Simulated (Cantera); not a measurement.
Cantera run, input and output.

```python
import numpy as np
import cantera as ct

gas = ct.Solution("gri30.yaml")
gas.TPX = 500, 150000, {'CH4': 1, 'H2': 0.061, 'O2': 2.23, 'N2': 8.39, 'CO2': 0.73}
flame = ct.FreeFlame(gas, width=0.03)
flame.set_refine_criteria(ratio=3, slope=0.08, curve=0.16)
flame.transport_model = "mixture-averaged"
flame.solve(loglevel=0, auto=True)
z, T = flame.grid, flame.T
thick = (T[-1] - T[0]) / np.gradient(T, z).max()
show = ['CH4', 'H2', 'O2', 'CH2CO', 'H2O2', 'CO']
print(f"laminar burning velocity  {flame.velocity[0] * 100:.3f} cm/s")
print(f"burnt temperature         {T[-1]:.1f} K")
print(f"thermal thickness         {thick * 1e3:.4f} mm")
print(f"grid points               {len(z)}")
z0 = z[flame.heat_release_rate.argmax()]
print(f"{'z/mm':>9s}{'T/K':>9s}{'u/(m/s)':>9s}" + "".join(f"{s:>11s}" for s in show))
rows = []
for k in (-3, -2, -1.5, -1, -0.5, -0.25, 0, 0.25, 0.5, 1, 2, 4, 8):
    zz = z0 + k * thick
    rows.append([k * thick, np.interp(zz, z, T), np.interp(zz, z, flame.velocity),
                 *(np.interp(zz, z, flame.X[gas.species_index(s)]) for s in show)])
    print(f"{rows[-1][0] * 1e3:9.3f}{rows[-1][1]:9.1f}{rows[-1][2]:9.3f}" + "".join(f"{x:11.3e}" for x in rows[-1][3:]))
```

Result:

```
laminar burning velocity  52.099 cm/s
burnt temperature         2153.5 K
thermal thickness         0.3527 mm
grid points               140
     z/mm      T/K  u/(m/s)        CH4         H2         O2      CH2CO       H2O2         CO
   -1.058    500.3    0.522  8.051e-02  5.349e-03  1.796e-01  9.036e-10  2.688e-08  5.466e-06
   -0.705    503.0    0.525  8.023e-02  6.080e-03  1.793e-01  1.701e-08  2.995e-07  6.115e-05
   -0.529    512.8    0.536  7.943e-02  6.927e-03  1.784e-01  1.170e-07  1.331e-06  2.779e-04
   -0.353    576.5    0.604  7.504e-02  8.514e-03  1.733e-01  1.558e-06  7.811e-06  1.872e-03
   -0.176    931.0    0.985  5.265e-02  1.101e-02  1.420e-01  2.377e-05  2.673e-05  1.272e-02
   -0.088   1303.7    1.389  2.880e-02  1.223e-02  1.048e-01  7.246e-05  1.702e-05  2.623e-02
    0.000   1668.8    1.785  6.074e-03  1.137e-02  6.165e-02  7.687e-05  1.321e-06  3.892e-02
    0.088   1816.1    1.938  2.762e-04  7.754e-03  3.918e-02  7.463e-06  5.350e-07  3.484e-02
    0.176   1870.8    1.988  6.510e-06  6.236e-03  3.257e-02  1.966e-07  4.557e-07  2.739e-02
    0.353   1938.3    2.050  8.446e-09  5.323e-03  2.836e-02  2.772e-10  3.414e-07  2.052e-02
    0.705   2011.0    2.118  1.685e-13  4.024e-03  2.497e-02  8.179e-15  2.324e-07  1.543e-02
    1.411   2074.8    2.176  8.007e-18  2.648e-03  2.197e-02  1.047e-19  1.544e-07  1.074e-02
    2.822   2119.9    2.216  1.769e-18  1.626e-03  1.972e-02  1.204e-20  1.082e-07  6.843e-03
```

Cantera simulation using GRI-Mech 3.0 (53 species, 325 reactions); the numbers are that mechanism's predictions, not measurements. Burning velocities carry a grid error of a few per cent, more on coarse grids.
